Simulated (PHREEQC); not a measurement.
Part of a PHREEQC output (ion-association model with the Debye-Hückel limiting law, phreeqc.dat) (species under 1e-09 mol/kgw left out):

```
Initial solution 1.

-----------------------------Solution composition------------------------------

	Elements           Molality       Moles

	Ca                1.800e-02   1.800e-02
	Cl                3.600e-02   3.600e-02
	Na                1.120e-01   1.120e-01
	S(6)              5.600e-02   5.600e-02

----------------------------Description of solution----------------------------

                                       pH  =   6.477      Charge balance
                                       pe  =   4.000
    Specific Conductance (µS/cm,  88°C)  = 33682
                        Density (g/cm³)  =   0.97498
                               Volume (L)  =   1.03587
                        Activity of water  =   0.996
                 Ionic strength (mol/kgw)  =   2.088e-01
                       Mass of water (kg)  =   1.000e+00
                 Total alkalinity (eq/kg)  =  -2.980e-16
                       Temperature (°C)  =  88.00
                  Electrical balance (eq)  =   1.033e-10
 Percent error, 100*(Cat-|An|)/(Cat+|An|)  =   0.00
                               Iterations  =   5
                                  Total H  = 1.110124e+02
                                  Total O  = 5.573022e+01

----------------------------Distribution of species----------------------------

                                               Log       Log       Log    mole V
   Species          Molality    Activity  Molality  Activity     Gamma  cm³/mol

   OH-             1.999e-06   1.083e-06    -5.699    -5.965    -0.266     -4.11
   H+              6.160e-07   3.338e-07    -6.210    -6.477    -0.266      0.00
   H2O             5.551e+01   9.963e-01     1.744    -0.002     0.000     18.64
Ca            1.800e-02
   Ca+2            1.637e-02   1.412e-03    -1.786    -2.850    -1.064    -17.56
   CaSO4           1.632e-03   1.632e-03    -2.787    -2.787     0.000      8.74
   CaHSO4+         2.310e-08   1.252e-08    -7.636    -7.902    -0.266     (0)
   CaOH+           1.290e-09   6.992e-10    -8.889    -9.155    -0.266     (0)
Cl            3.600e-02
   Cl-             3.600e-02   1.951e-02    -1.444    -1.710    -0.266     17.65
Na            1.120e-01
   Na+             1.087e-01   5.889e-02    -0.964    -1.230    -0.266      0.71
   NaSO4-          3.333e-03   1.806e-03    -2.477    -2.743    -0.266     12.67
S(6)          5.600e-02
   SO4-2           5.103e-02   4.401e-03    -1.292    -2.356    -1.064     17.21
   NaSO4-          3.333e-03   1.806e-03    -2.477    -2.743    -0.266     12.67
   CaSO4           1.632e-03   1.632e-03    -2.787    -2.787     0.000      8.74
   HSO4-           1.361e-06   7.377e-07    -5.866    -6.132    -0.266     41.81
   CaHSO4+         2.310e-08   1.252e-08    -7.636    -7.902    -0.266     (0)

------------------------------Saturation indices-------------------------------

  Phase               SI** log IAP   log K(361 K,   1 atm)

  Gypsum           -0.43     -5.21   -4.78  CaSO4:2H2O
  H2(g)           -21.21    -24.33   -3.12  H2
  H2O(g)           -0.20     -0.00    0.20  H2O
  Halite           -4.55     -2.94    1.61  NaCl
  O2(g)           -23.83    -26.94   -3.11  O2

**For a gas, SI = log10(fugacity). Fugacity = pressure * phi / 1 atm.
  For ideal gases, phi = 1.
```

Question: What share of the S does its main species hold, and what mean charge does dissolved S carry?

Answer: SO4-2 holds 91 % of the S; over all its species the charge per S is -1.88.

Precipitation was switched off in this run. Constants without temperature data keep their 25 °C values here. Rows of some solids may be left out of the saturation table. The pe isn't typed and stays at its default of 4, so the indices of metals, sulfur and redox gases mean little. Solids whose constants lack an enthalpy keep their 25 °C log K in the table.
